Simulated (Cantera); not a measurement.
Charge: 1 mol CF4, 0.048 mol CH4, 0.19 mol H2, equilibrated at 3173.15 K and 0.00960 bar.

Cantera equilibrium calculation (NASA polynomials, part measured and part estimated; ideal gas, pure solids and liquids). Candidate condensed phases: C, C6H6, C7H8, C8H18; 95 gas species. The numbers say what is thermodynamically allowed, not how fast it happens.

Base state: F 0.720, HF 0.123, CF 0.0720, C3 0.0434, C 0.0154, H 0.0101, CF2 0.00826, C2 0.00740 (mole fractions); condensed: gas only.

Q: What changes in the equilibrium state with this change: temperature from 3173.15 K to 3025 K?

A: 
| species | before | after |
|---|---|---|
| F | 0.720 | 0.699 |
| HF | 0.123 | 0.135 |
| CF | 0.0720 | 0.0845 |
| CF2 | 0.00826 | 0.0249 |
| H | 0.0101 | 0.00377 |
| C | 0.0154 | 0.00664 |
| C3 | 0.0434 | 0.0414 |
| CF3 | 3.85e-6 | 2.22e-5 |
| C2F2 | 4.55e-6 | 1.49e-5 |

Q: What changes in the equilibrium state with this change: CF4 replaced by CH2F2?

A: 
```json
[
 {"species": "HF", "before": "0.123", "after": "0.484"},
 {"species": "H", "before": "0.0101", "after": "0.268"},
 {"species": "F", "before": "0.720", "after": "0.107"},
 {"species": "H2", "before": "1.44e-5", "after": "0.0101"},
 {"species": "CF", "before": "0.0720", "after": "0.0132"},
 {"species": "C3", "before": "0.0434", "after": "0.0817"},
 {"species": "C2", "before": "0.00740", "after": "0.0113"},
 {"species": "C", "before": "0.0154", "after": "0.0191"},
 {"species": "C4H2", "before": "8.66e-9", "after": "1.42e-5"},
 {"species": "C2H2 (acetylene)", "before": "5.46e-7", "after": "0.000586"},
 {"species": "C2H", "before": "8.33e-5", "after": "0.00337"},
 {"species": "CF2", "before": "0.00826", "after": "0.000224"}
]
```
